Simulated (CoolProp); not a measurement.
A single-stage vapour-compression cycle with the fluid: evaporating at 226.15 K (dew point), condensing at 284.15 K (bubble point), superheat 5 K, subcooling 2 K, compressor efficiency 0.6, no pressure losses. The same conditions are run with several fluids, on thermodynamics alone (safety and materials aside).

Values from CoolProp's reference Helmholtz-energy equation of state of each fluid (propylene: Lemmon 2013; CHF3 (R23): Penoncello 2003; R22: Kamei 1995; R152A: Outcalt 1996; R1234ze(E): Thol 2016; ethane: Bücker 2006).

```csv
fluid,cooling COP,pressure ratio,discharge temperature (K),refrigerating effect (kJ/kg),volumetric capacity (kJ/m³)
propylene,1.85,7.68,351.0,314,742
CHF3 (R23),1.48,6.16,361.1,124,2760
R22,…,9.34,381.5,177,615
R152A,1.90,11.9,369.8,262,297
R1234ze(E),…,12.8,328.0,143,214
ethane,1.52,…,346.8,…,2800
```

Q: What belongs in the gaps?

A: 
- R22, cooling COP: 1.86
- R1234ze(E), cooling COP: 1.83
- ethane, pressure ratio: 5.03
- ethane, refrigerating effect (kJ/kg): 259
